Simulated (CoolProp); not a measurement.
The fluid at 298.15 K and 0.392 MPa (gas) is heated at constant pressure to 313 K. The same conditions are run with several fluids, on thermodynamics alone (safety and materials aside).

Values from CoolProp's reference Helmholtz-energy equation of state of each fluid (CH3F (R41): Lemmon 2006; R1123: Akasaka 2020; R125: Lemmon 2005; propylene: Lemmon 2013; R22: Kamei 1995).

Problem. Rank CH3F (R41), R1123, R125, propylene, R22 by heat (kJ/kg), highest first.

Solution. propylene (24.3), CH3F (R41) (17.5), R1123 (13.2), R125 (12.4), R22 (10.5)

| fluid | final density (kg/m³) |
|---|---|
| CH3F (R41) | 5.27 |
| R1123 | 12.8 |
| R125 | 19.1 |
| propylene | 6.67 |
| R22 | 13.7 |
